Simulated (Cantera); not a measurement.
An adiabatic, constant-pressure homogeneous reactor starts with C2H4 : O2 : N2 = 1 : 2 : 7.52 (molar parts), equivalence ratio 1.5, at 1625 K and 0.340 bar.

Model: GRI-Mech 3.0 (53 species, 325 reactions), integrated in Cantera. GRI-Mech 3.0 was tuned for natural gas; its chemistry of ethylene as a main component is partial and can be far from experiment.

Problem. Predict: time of steepest temperature rise; temperature at 5.00 s; equilibrium temperature; x(O2) at 5.00 s; x(H2O2) at 5.00 s.

Solution. 
* **time of steepest temperature rise**: 58.0 µs
* **temperature at 5.00 s**: 2809 K
* **equilibrium temperature**: 2809 K
* **x(O2) at 5.00 s**: 0.00518 (gas-phase equilibrium 0.00518)
* **x(H2O2) at 5.00 s**: 4.93e-8 (gas-phase equilibrium 4.93e-8)
